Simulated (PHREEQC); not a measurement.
PHREEQC input (ion-association model, wateq4f.dat):

```
SOLUTION 1
  temp 25
  units mol/kgw
  pH 7 charge
  Cl 0.138
  Ca 0.069
  F 4.6e-05
  Na 4.6e-05
  S(6) 0.049
  Mg 0.049
END
```

Output (species under 1e-12 mol/kgw left out):

```
Initial solution 1.

-----------------------------Solution composition------------------------------

	Elements           Molality       Moles

	Ca                6.900e-02   6.900e-02
	Cl                1.380e-01   1.380e-01
	F                 4.600e-05   4.600e-05
	Mg                4.900e-02   4.900e-02
	Na                4.600e-05   4.600e-05
	S(6)              4.900e-02   4.900e-02

----------------------------Description of solution----------------------------

                                       pH  =   6.734      Charge balance
                                       pe  =   4.000
                        Activity of water  =   0.995
                 Ionic strength (mol/kgw)  =   2.894e-01
                       Mass of water (kg)  =   1.000e+00
                 Total alkalinity (eq/kg)  =   1.250e-15
                       Temperature (°C)  =  25.00
                  Electrical balance (eq)  =  -3.148e-10
 Percent error, 100*(Cat-|An|)/(Cat+|An|)  =  -0.00
                               Iterations  =   7
                                  Total H  = 1.110124e+02
                                  Total O  = 5.570222e+01

----------------------------Distribution of species----------------------------

                                               Log       Log       Log    mole V
   Species          Molality    Activity  Molality  Activity     Gamma  cm³/mol

   H+              2.356e-07   1.846e-07    -6.628    -6.734    -0.106      0.00
   OH-             7.974e-08   5.397e-08    -7.098    -7.268    -0.170     (0)
   H2O             5.551e+01   9.953e-01     1.744    -0.002     0.000     18.07
Ca            6.900e-02
   Ca+2            5.367e-02   1.566e-02    -1.270    -1.805    -0.535     (0)
   CaSO4           1.532e-02   1.638e-02    -1.815    -1.786     0.029     (0)
   CaF+            3.161e-06   2.294e-06    -5.500    -5.639    -0.139     (0)
   CaHSO4+         2.412e-08   1.771e-08    -7.618    -7.752    -0.134     (0)
   CaOH+           1.904e-08   1.401e-08    -7.720    -7.853    -0.133     (0)
Cl            1.380e-01
   Cl-             1.380e-01   9.434e-02    -0.860    -1.025    -0.165     (0)
F             4.600e-05
   F-              2.485e-05   1.682e-05    -4.605    -4.774    -0.170     (0)
   MgF+            1.799e-05   1.265e-05    -4.745    -4.898    -0.153     (0)
   CaF+            3.161e-06   2.294e-06    -5.500    -5.639    -0.139     (0)
   HF              4.356e-09   4.656e-09    -8.361    -8.332     0.029     (0)
   NaF             2.946e-10   3.149e-10    -9.531    -9.502     0.029     (0)
Mg            4.900e-02
   Mg+2            3.589e-02   1.139e-02    -1.445    -1.944    -0.499     (0)
   MgSO4           1.309e-02   1.399e-02    -1.883    -1.854     0.029     (0)
   MgF+            1.799e-05   1.265e-05    -4.745    -4.898    -0.153     (0)
   MgOH+           2.990e-07   2.229e-07    -6.524    -6.652    -0.128     (0)
Na            4.600e-05
   Na+             4.482e-05   3.254e-05    -4.349    -4.488    -0.139     (0)
   NaSO4-          1.181e-06   8.547e-07    -5.928    -6.068    -0.140     (0)
   NaF             2.946e-10   3.149e-10    -9.531    -9.502     0.029     (0)
S(6)          4.900e-02
   SO4-2           2.059e-02   5.241e-03    -1.686    -2.281    -0.594     (0)
   CaSO4           1.532e-02   1.638e-02    -1.815    -1.786     0.029     (0)
   MgSO4           1.309e-02   1.399e-02    -1.883    -1.854     0.029     (0)
   NaSO4-          1.181e-06   8.547e-07    -5.928    -6.068    -0.140     (0)
   HSO4-           1.337e-07   9.407e-08    -6.874    -7.027    -0.153     (0)
   CaHSO4+         2.412e-08   1.771e-08    -7.618    -7.752    -0.134     (0)

------------------------------Saturation indices-------------------------------

  Phase               SI** log IAP   log K(298 K,   1 atm)

  Brucite          -5.32     11.52   16.84  Mg(OH)2
  Epsomite         -2.10     -4.24   -2.14  MgSO4:7H2O
  Fluorite         -0.75    -11.35  -10.60  CaF2
  Gypsum            0.49     -4.09   -4.58  CaSO4:2H2O
  H2(g)           -21.47    -24.62   -3.15  H2
  H2O(g)           -1.51     -0.00    1.51  H2O
  Halite           -7.09     -5.51    1.58  NaCl
  Mirabilite      -10.16    -11.28   -1.11  Na2SO4:10H2O
  O2(g)           -40.26    -43.15   -2.89  O2
  Portlandite     -11.14     11.66   22.80  Ca(OH)2
  Thenardite      -11.08    -11.26   -0.18  Na2SO4

**For a gas, SI = log10(fugacity). Fugacity = pressure * phi / 1 atm.
  For ideal gases, phi = 1.
```

No solid was allowed to form. Examples of supersaturated solids here: Gypsum. Others may be too. Species that the database lacks are ignored. Rows of some solids may be left out of the saturation table. The pe isn't typed and stays at its default of 4, so the indices of metals, sulfur and redox gases mean little.
